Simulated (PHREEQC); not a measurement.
Make-up at 20 °C: 0.066 mol/kgw KOH and 0.25 mol/kgw H3BO3. Closed to the air; pH follows from the charge balance.

All values are PHREEQC results (Pitzer model, pitzer.dat), not measurements.

Question: Give the saturation index SI = log(IAP/K) of Boric_acid,s (B(OH)3), KB5O8:4H2O (KB5O8:4H2O), before anything precipitates. Which could form?

Answer: Boric_acid,s -0.89; KB5O8:4H2O -2.04. All of them are undersaturated. (pH 8.53.)
